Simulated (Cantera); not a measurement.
A perfectly stirred reactor is fed with C₂H₆ : O₂ : N₂ = 0.0049 : 0.0043 : 1 (molar parts), equivalence ratio 4.0, at 410000 Pa; it is held at 1348 K, and followed from long to short residence time.

Detailed kinetics in Cantera: GRI-Mech 3.0 (53 species, 325 reactions).

Task: What does this change do: temperature 1348 to 1025 K?

Result: 
```json
[
 {"quantity": "x(C₂H₆) at τ = 4.20 s", "before": "1.28e-5", "after": "0.000300"},
 {"quantity": "x(O₂) at τ = 4.20 s", "before": "9.54e-5", "after": "0.000198"},
 {"quantity": "x(NO₂) at τ = 4.20 s", "before": "<1e-12", "after": "<1e-12"},
 {"quantity": "x(H₂) at τ = 4.20 s", "before": "0.00601", "after": "0.00500"},
 {"quantity": "x(H₂O₂) at τ = 4.20 s", "before": "1.19e-10", "after": "3.97e-8"},
 {"quantity": "x(C₂H₆) at τ = 0.110 s", "before": "8.32e-5", "after": "0.00138"},
 {"quantity": "x(O₂) at τ = 0.110 s", "before": "0.000437", "after": "0.00141"},
 {"quantity": "x(NO₂) at τ = 0.110 s", "before": "1.16e-11", "after": "3.28e-12"},
 {"quantity": "x(H₂) at τ = 0.110 s", "before": "0.00657", "after": "0.00259"},
 {"quantity": "x(H₂O₂) at τ = 0.110 s", "before": "1.60e-9", "after": "5.13e-6"}
]
```
